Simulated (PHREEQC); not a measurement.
Predominance of As at 40 °C: total As 0.0002 mol/kgw, Br 0.0008, in an inert sodium salt; pH is set by adding NaOH or an inert acid, and the ionic strength runs from 0.10 to 0.56 mol/kgw over the map. No CO2 enters from the air. The second axis is pe, inside the stability field of water, with full redox equilibrium. Only these solids could form: Arsenolite, As_native.  Each point names the form that holds most of the As.

All values are PHREEQC results (ion-association model, wateq4f.dat), not measurements.

Task: At pe = 14, how does the predominant form change with pH (grid from 1 to 5, step 1)?

Result: H3AsO4 (aq) at pH 1 to 2; H2AsO4- at pH 3 to 5.

Task: At pe = -5.5, how does the predominant form change with pH (grid from 6 to 13, step 1)?

Result: As_native (solid) at pH 6 to 8; H2AsO3- at pH 9; HAsO4-2 at pH 10; AsO4-3 at pH 11 to 13.

Phases and species missing from the database can't appear, and slow reactions may keep a real system off this map. Away from 25 °C the constants follow the database's enthalpies or fits; those with neither stay at their 25 °C values. Bromine and chlorine redox is not in the database.
